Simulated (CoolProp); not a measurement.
A single-stage vapour-compression cycle with the fluid: evaporating at 220.15 K (dew point), condensing at 268.15 K (bubble point), superheat 2 K, subcooling 8 K, compressor efficiency 0.9, no pressure losses. The same conditions are run with several fluids, on thermodynamics alone (safety and materials aside).

Values from CoolProp's reference Helmholtz-energy equation of state of each fluid (R1234yf: Lemmon 2022; ethylene: Smukala 2000; CHF3 (R23): Penoncello 2003; isobutene: Lemmon 2005; ethane: Bücker 2006; dimethyl ether: Wu 2011).

| fluid | cooling COP | pressure ratio | discharge temperature (K) | refrigerating effect (kJ/kg) | volumetric capacity (kJ/m³) |
|---|---|---|---|---|---|
| R1234yf | 3.57 | 8.41 | 279.0 | 146 | 290 |
| ethylene | 2.93 | 3.80 | 309.9 | 274 | 4730 |
| CHF3 (R23) | 3.24 | 5.14 | 309.3 | 158 | 2820 |
| isobutene | 3.68 | 10.2 | 291.7 | 350 | 115 |
| ethane | 3.28 | 4.27 | 300.7 | 324 | 2900 |
| dimethyl ether | 3.64 | 9.04 | 309.5 | 410 | 256 |
